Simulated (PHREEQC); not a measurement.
Part of a PHREEQC output (ion-association model, wateq4f.dat) (species under 1e-09 mol/kgw left out):

```
Initial solution 1.

-----------------------------Solution composition------------------------------

	Elements           Molality       Moles

	B                 2.200e-04   2.200e-04
	C(4)              3.138e-02   3.138e-02  Equilibrium with CO2(g)
	Ni                9.600e-04   9.600e-04
	S(6)              2.910e-01   2.910e-01

----------------------------Description of solution----------------------------

                                       pH  =   0.604      Charge balance
                                       pe  =   4.000
                        Activity of water  =   0.989
                 Ionic strength (mol/kgw)  =   3.541e-01
                       Mass of water (kg)  =   1.000e+00
                 Total alkalinity (eq/kg)  =  -5.800e-01
                       Total CO2 (mol/kg)  =   3.138e-02
                       Temperature (°C)  =  25.00
                  Electrical balance (eq)  =  -7.307e-14
 Percent error, 100*(Cat-|An|)/(Cat+|An|)  =  -0.00
                               Iterations  =  13
                                  Total H  = 1.115931e+02
                                  Total O  = 5.673348e+01

----------------------------Distribution of species----------------------------

                                               Log       Log       Log    mole V
   Species          Molality    Activity  Molality  Activity     Gamma  cm³/mol

   H+              3.207e-01   2.489e-01    -0.494    -0.604    -0.110      0.00
   H2O             5.551e+01   9.891e-01     1.744    -0.005     0.000     18.07
B             2.200e-04
   H3BO3           2.200e-04   2.387e-04    -3.658    -3.622     0.035     (0)
C(4)          3.138e-02
   CO2             3.138e-02   3.405e-02    -1.503    -1.468     0.035     (0)
   HCO3-           8.453e-08   6.016e-08    -7.073    -7.221    -0.148     (0)
   NiHCO3+         2.257e-09   1.650e-09    -8.646    -8.783    -0.136     (0)
Ni            9.600e-04
   Ni+2            6.958e-04   1.987e-04    -3.157    -3.702    -0.544     (0)
   NiSO4           2.638e-04   2.862e-04    -3.579    -3.543     0.035     (0)
   Ni(SO4)2-2      3.977e-07   1.135e-07    -6.400    -6.945    -0.544     (0)
   NiHCO3+         2.257e-09   1.650e-09    -8.646    -8.783    -0.136     (0)
S(6)          2.910e-01
   HSO4-           2.593e-01   1.788e-01    -0.586    -0.748    -0.161     (0)
   SO4-2           3.138e-02   7.388e-03    -1.503    -2.131    -0.628     (0)
   NiSO4           2.638e-04   2.862e-04    -3.579    -3.543     0.035     (0)
   Ni(SO4)2-2      3.977e-07   1.135e-07    -6.400    -6.945    -0.544     (0)

------------------------------Saturation indices-------------------------------

  Phase               SI** log IAP   log K(298 K,   1 atm)

  Bunsenite       -14.95     -2.50   12.45  NiO
  CO2(g)           -0.00     -1.47   -1.47  CO2
  H2(g)            -9.21    -12.36   -3.15  H2
  H2O(g)           -1.51     -0.00    1.51  H2O
  Morenosite       -3.51     -5.87   -2.36  NiSO4:7H2O
  Ni(OH)2         -13.30     -2.50   10.80  Ni(OH)2
  Ni4(OH)6SO4     -45.34    -13.34   32.00  Ni4(OH)6SO4
  O2(g)           -64.78    -67.67   -2.89  O2
  Retgersite       -3.82     -5.86   -2.04  NiSO4:6H2O

**For a gas, SI = log10(fugacity). Fugacity = pressure * phi / 1 atm.
  For ideal gases, phi = 1.
```

Question: What share of the Ni does its main species hold, and what mean charge does dissolved Ni carry?

Answer: Ni+2 holds 72 % of the Ni; over all its species the charge per Ni is 1.45.

No solid was allowed to form. Rows of some solids may be left out of the saturation table. The pe isn't typed and stays at its default of 4, so the indices of metals, sulfur and redox gases mean little.
